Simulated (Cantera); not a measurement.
# Dilute partial oxidation

A perfectly stirred reactor is fed with C2H6 : O2 : N2 = 0.0033 : 0.0085 : 1 (molar parts), equivalence ratio 1.4, at 8.09 atm; it is held at 1048 K, and followed from long to short residence time.

Computed with Cantera and GRI-Mech 3.0 (53 species, 325 reactions).

| τ (s) | x C2H6 | x O2 | x C2H | x NO2 | x H2O |
|---|---|---|---|---|---|
| 4.3 | 5.12e-5 | 0.000319 | <1e-12 | 1.20e-11 | 0.00731 |
| 1.4 | 8.39e-5 | 0.000599 | <1e-12 | 2.10e-11 | 0.00731 |
| 0.44 | 0.000138 | 0.00112 | <1e-12 | 2.78e-11 | 0.00710 |
| 0.14 | 0.000230 | 0.00199 | 1.08e-12 | 2.62e-11 | 0.00657 |
| 0.045 | 0.000414 | 0.00338 | 2.01e-12 | 1.75e-11 | 0.00549 |
| 0.015 | 0.000918 | 0.00562 | 1.66e-12 | 5.21e-12 | 0.00343 |
| 0.0047 | 0.00326 | 0.00840 | <1e-12 | <1e-12 | 2.10e-7 |
| 0.0015 | 0.00326 | 0.00840 | <1e-12 | <1e-12 | 1.61e-8 |
x: mole fraction; the columns are a selection and need not sum to one.
